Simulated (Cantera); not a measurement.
Feed: 1 mol C2H5OH, 1.5 mol CO2, 1.1 mol N2, at 625 °C and 0.128 Torr.

Method: chemical equilibrium by Gibbs-energy minimisation in Cantera with the NASA 1993 tables (ideal gas, pure condensed phases). Candidate condensed phases: C, C6H6, C7H8, C8H18, H2O; 136 gas species. Equilibrium is a limit: real reactors are often held back by kinetics, nucleation or transport.

Base state: CO 0.413, H2 0.376, N2 0.145, CO2 0.0473, H2O 0.0185 (mole fractions); condensed: gas only.

Task: What changes in the equilibrium state with this change: CO2 from 1.5 to 0.7 mol?

Result: 
```tsv
species	before	after
H2	0.376	0.462
CO	0.413	0.369
N2	0.145	0.169
CO2	0.0473	0.000135
H2O	0.0185	7.30e-5
CH4	2.77e-8	1.16e-5
C(graphite), mol	0	0.301
```

Task: What changes in the equilibrium state with this change: C2H5OH replaced by acetone?

Result: 
```csv
species,before,after
CO,0.413,0.493
H2,0.376,0.370
N2,0.145,0.136
CO2,0.0473,0.000242
H2O,0.0185,7.83e-5
"C(graphite), mol",0,0.503
```
The feed counts by its element totals alone.
